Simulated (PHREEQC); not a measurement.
## Phosphoric acid bath: an equilibrium model

Dissolve 28 mmol/kgw H3PO4, 0.42 mmol/kgw HNO3 and 0.0029 mmol/kgw H4SiO4 at 25 °C. Closed to the air; pH follows from the charge balance.

Computed with PHREEQC (ion-association model, wateq4f.dat).

Q: Give the saturation index SI = log(IAP/K) of Chalcedony (SiO2), Quartz (SiO2), SiO2(a) (SiO2), before anything precipitates. Which could form?

A: Chalcedony -1.98; Quartz -1.56; SiO2(a) -2.82. All of them are undersaturated. (pH 1.97.)

H3PO4, which wateq4f.dat lacks, is added to it with the constant of phreeqc.dat.

A positive SI says that a solid can form, not how fast.
